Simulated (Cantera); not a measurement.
A perfectly stirred reactor is fed with 2.93 % C2H4, 20.4 % O2, 76.7 % N2, at 10.0 bar; it is adiabatic with a 800 K inlet, and is followed from long to short residence time, starting on the burning branch (τ in s: 0.083, 0.028, 0.0095, 0.0032, 0.0011, 0.00037, 0.00012, 4.2e-05, 1.4e-05, 4.8e-06).

Computed with Cantera and GRI-Mech 3.0 (53 species, 325 reactions). GRI-Mech 3.0 was tuned for natural gas; its chemistry of ethylene as a main component is partial and can be far from experiment.

One state of this run: T (K) = 1826; x C2H4 = 7.18e-5; x O2 = 0.118; x C2H6 = 1.38e-9; x H = 4.82e-5; x CH4 = 1.00e-6. x: mole fraction; the columns are a selection and need not sum to one.

Which value of τ (s) does it belong to?
A. 0.00037
B. 0.00012
C. 0.0032
D. 0.028

A, 0.00037
